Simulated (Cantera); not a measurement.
Equilibrium for thermal oxidation and active oxidation of silicon: Si + N₂O + N₂

A closed system holds: 1 mol Si, 0.61 mol N₂O, a varied amount of N₂, at 3.80 Pa.

Cantera equilibrium calculation (NASA polynomials, part measured and part estimated; ideal gas, pure solids and liquids). Candidate condensed phases: Si, SiO₂, Si₂N₂O, Si₃N₄; 16 gas species. Mutual solubility and eutectic melting of coexisting phases are not modelled. The tables hold silica as quartz up to 1696 K and as liquid above; real silica turns to tridymite and cristobalite and melts near 1996 K. Rates play no part.

### Question
Map the stable condensed phases over T = 975, 1025, 1075, 1125, 1175, 1225, 1275, 1325, 1375, 1425 K and n(N₂) in mol = 1.8, 3.7, 7.3, 15, 30, 59, 120, 240, 480, 960.

### Answer
```
T in K \ n(N₂) in mol
         1.8 3.7 7.3  15  30  59 120 240 480 960
   1425    A   A   A   A   A   A   B   B   C   C
   1375    D   D   A   A   A   A   A   A   A   B
   1325    D   D   D   D   A   A   A   A   A   A
   1275    D   D   D   D   D   D   D   A   A   A
   1225    D   D   D   D   D   D   D   D   D   D
   1175    D   D   D   D   D   D   D   D   D   D
   1125    D   D   D   D   D   D   D   D   D   D
   1075    D   D   D   D   D   D   D   D   D   D
   1025    D   D   D   D   D   D   D   D   D   D
    975    D   D   D   D   D   D   D   D   D   D
```
A: Si₂N₂O; B: Si₂N₂O + Si₃N₄; C: Si₃N₄; D: SiO₂ + Si₂N₂O.
